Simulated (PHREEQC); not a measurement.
0.043 g of hydrous ferric oxide (600 m²/g; 0.2 weak and 0.005 strong sites per Fe, Dzombak-Morel constants, diffuse double layer) in 1 kg of water with 0.3 mol/kgw of an inert sodium salt and 9.8e-06 mol/kgw CuSO4 and 3.7e-05 mol/kgw MnCl2, at 25 °C; the pH is set by adding NaOH or the inert anion's acid. The system is closed to oxygen. The system is closed to CO2. Precipitation was switched off in this run.

Computed with PHREEQC (ion-association model, wateq4f.dat).

```
pH   S sorbed (%)  Cu sorbed (%)  Mn sorbed (%)  surface charge σ (C/m²)  surface potential ψ (mV)
---  ------------  -------------  -------------  -----------------------  ------------------------
3            39.7            0.0            0.0                    0.339                       121
3.5          39.3            0.0            0.0                    0.335                       121
4            37.2            0.3            0.0                    0.324                       119
4.5          31.9            2.6            0.0                    0.299                       115
5            22.8           13.9            0.0                    0.258                       108
5.5          12.6           39.1            0.0                    0.208                        97
6             5.3           75.9            0.1                    0.160                        84
6.5           1.8           94.8            0.4                    0.116                        69
7             0.5           98.7            1.9                    0.078                        53
7.5           0.1           99.0            7.9                    0.048                        36
8             0.0           98.2           23.5                    0.027                        21
8.5           0.0           95.1           48.8                    0.014                        11
9             0.0           84.9           72.5                    0.002                         2
```

Along this series the solution becomes supersaturated in solids that the run did not let form, among them Tenorite. The database's constant for dissolved Cu(OH)2 is higher than later reviews accept. The oxide is taken as insoluble; below pH 4 it would dissolve.
